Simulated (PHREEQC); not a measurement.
Predominance of Zn at 25 °C: total Zn 3e-06 mol/kgw, in an inert sodium salt; pH is set by adding NaOH or an inert acid, and the ionic strength runs from 0.10 to 0.72 mol/kgw over the map. No CO2 enters from the air. The second axis is log10 of total P in mol/kgw; Zn is present as Zn, under 0.21 atm of O2. Only these solids could form: Zincite(c), Zn3(PO4)2:4w.  Each point names the form that holds most of the Zn.

All values are PHREEQC results (ion-association model, wateq4f.dat), not measurements.

```
log total P | pH from 1 to 13 in steps of 0.75
  -1.2 | 1 1 1 1 1 1 1 1 1 1 5 2 2 2 3 3 4
 -1.62 | 1 1 1 1 1 1 1 1 1 1 5 2 2 2 3 3 4
 -2.03 | 1 1 1 1 1 1 1 1 1 1 5 2 2 2 3 3 4
 -2.45 | 1 1 1 1 1 1 1 1 1 1 1 2 2 2 3 3 4
 -2.87 | 1 1 1 1 1 1 1 1 1 1 1 2 2 2 3 3 4
 -3.28 | 1 1 1 1 1 1 1 1 1 1 1 2 2 2 3 3 4
  -3.7 | 1 1 1 1 1 1 1 1 1 1 1 2 2 2 3 3 4
 -4.12 | 1 1 1 1 1 1 1 1 1 1 1 2 2 2 3 3 4
 -4.53 | 1 1 1 1 1 1 1 1 1 1 1 2 2 2 3 3 4
 -4.95 | 1 1 1 1 1 1 1 1 1 1 1 2 2 2 3 3 4
 -5.37 | 1 1 1 1 1 1 1 1 1 1 1 2 2 2 3 3 4
 -5.78 | 1 1 1 1 1 1 1 1 1 1 1 2 2 2 3 3 4
  -6.2 | 1 1 1 1 1 1 1 1 1 1 1 2 2 2 3 3 4
```

Key: 1 = Zn+2, 2 = Zn(OH)2 (aq), 3 = Zn(OH)3-, 4 = Zn(OH)4-2, 5 = Zn3(PO4)2:4w (solid).

Phases and species missing from the database can't appear, and slow reactions may keep a real system off this map. H3PO4, which wateq4f.dat lacks, is added to it with the constant of phreeqc.dat. The database has no phosphate complexes of Zn.
